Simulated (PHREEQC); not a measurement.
A made-up water analysis in mg/kgw, 45 °C, pH 7.22: Na 2080; K 2.11; Ca 192; Mg 47.9; Cl 2790; S(6) as SO4 1310; Alkalinity as HCO3 0.196; Sr 23.6; Li 0.197.

Cl is adjusted to close the charge balance.
Valence states are taken as typed.

Equilibrium calculation in PHREEQC: Pitzer model, pitzer.dat.

Precipitation was switched off in this run.

Question: Order these C species by the share of C that they hold, largest first: HCO3-, CO3-2, CO2.

Answer: HCO3- (91 %), CO2 (8.4 %), CO3-2 (0.27 %)

The pH is 7.22 and the ionic strength 0.125 mol/kgw. Saturation is exceeded, for instance for Celestite; the values hold only as long as no solid forms. Constants without temperature data keep their 25 °C values here.
